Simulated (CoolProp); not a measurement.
A single-stage vapour-compression cycle with the fluid: evaporating at 251.15 K (dew point), condensing at 320.15 K (bubble point), superheat 0 K, subcooling 2 K, compressor efficiency 0.6, no pressure losses. The same conditions are run with several fluids, on thermodynamics alone (safety and materials aside).

Values from CoolProp's reference Helmholtz-energy equation of state of each fluid (c-C4F8 (RC318): Platzer 1990; isopentane: Lemmon 2006; trans-2-butene: Lemmon 2005; R115: Lemmon 2016; hydrogen sulfide: Lemmon 2006; R410A: Lemmon 2003). The equations of Platzer and Polt are older, rougher fits. Blends and air are pseudo-pure fits.

```json
[
 {"fluid": "c-C4F8 (RC318)", "cooling COP": "1.20", "pressure ratio": "12.1", "discharge temperature (K)": "320.1", "refrigerating effect (kJ/kg)": "49.8", "volumetric capacity (kJ/m³)": "243"},
 {"fluid": "isopentane", "cooling COP": "1.62", "pressure ratio": "15.5", "discharge temperature (K)": "341.8", "refrigerating effect (kJ/kg)": "(withheld)", "volumetric capacity (kJ/m³)": "97.2"},
 {"fluid": "trans-2-butene", "cooling COP": "1.67", "pressure ratio": "11.5", "discharge temperature (K)": "360.5", "refrigerating effect (kJ/kg)": "273", "volumetric capacity (kJ/m³)": "289"},
 {"fluid": "R115", "cooling COP": "1.14", "pressure ratio": "7.51", "discharge temperature (K)": "328.3", "refrigerating effect (kJ/kg)": "(withheld)", "volumetric capacity (kJ/m³)": "771"},
 {"fluid": "hydrogen sulfide", "cooling COP": "1.57", "pressure ratio": "6.54", "discharge temperature (K)": "477.3", "refrigerating effect (kJ/kg)": "351", "volumetric capacity (kJ/m³)": "3140"},
 {"fluid": "R410A", "cooling COP": "(withheld)", "pressure ratio": "7.74", "discharge temperature (K)": "385.0", "refrigerating effect (kJ/kg)": "138", "volumetric capacity (kJ/m³)": "(withheld)"}
]
```

Problem. Some entries are withheld; supply them.

Solution. 
- isopentane, refrigerating effect (kJ/kg): 231
- R115, refrigerating effect (kJ/kg): 47.0
- R410A, cooling COP: 1.40
- R410A, volumetric capacity (kJ/m³): 1970

The compression ends wet for: c-C4F8 (RC318).
